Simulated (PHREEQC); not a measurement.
Dissolve 49 mmol/kgw H3BO3, 24 mmol/kgw KOH and 4 mmol/kgw NaCl at 25 °C. It is in equilibrium with CO2 at log p = -2 (atm). Otherwise closed; pH follows from the charge balance.

Model: Pitzer model, pitzer.dat, run in PHREEQC.

| quantity | before | after |
|---|---|---|
| pH | 8.04 | 5.01 |
| ionic strength (mol/kgw) | 0.0282 | 0.0760 |
| HCO3- (mol/kgw) | 0.0199 | 2.00e-5 |
| B(OH)4- (mol/kgw) | 0.00336 | 3.66e-6 |
| CO3-2 (mol/kgw) | 0.000173 | 1.83e-10 |
| SI of Boric_acid,s (B(OH)3) | -1.32 | -1.29 |

### Question
What was changed between the two runs?
A. KOH left out
B. NaCl left out
C. diluted 100-fold with water
D. KOH replaced by K2SO4 at the same molality
E. diluted 5-fold with water

### Answer
D, KOH replaced by K2SO4 at the same molality

Precipitation was switched off in this run.
